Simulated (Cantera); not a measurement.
Cantera with NASA thermochemical tables; ideal gases at 1 bar, condensed phases pure. Values are per mole of reaction as written; species without (g) are pure solids or liquids, kept so even where they would boil at 1 bar.

4 Sr + 2 NO₂(g) = 4 SrO + N₂(g)

| T (K) | ΔH° (kJ) | ΔS° (J/K) | ΔG° (kJ) | log10 K |
|---|---|---|---|---|
| 300 | -2436.5 | -286.4 | -2350.6 | 409.26 |
| 650 | ? | ? | ? | ? |
| 675 | -2425.5 | -262.4 | -2248.3 | 173.99 |
| 700 | -2424.8 | -261.5 | -2241.8 | 167.28 |
| 725 | -2424.2 | -260.5 | -2235.3 | 161.04 |
| 750 | -2423.5 | -259.7 | -2228.8 | 155.22 |
| 775 | -2422.9 | -258.8 | -2222.3 | 149.78 |
| 800 | ? | ? | ? | ? |
| 825 | -2425.0 | -261.4 | -2209.4 | 139.88 |
| 850 | -2424.3 | -260.5 | -2202.8 | 135.37 |

Problem. Some entries are withheld; supply them.

Solution. 
- 650, ΔH° (kJ): -2426.2
- 650, ΔS° (J/K): -263.4
- 650, ΔG° (kJ): -2254.9
- 650, log10 K: 181.21
- 800, ΔH° (kJ): -2422.2
- 800, ΔS° (J/K): -258.0
- 800, ΔG° (kJ): -2215.8
- 800, log10 K: 144.68
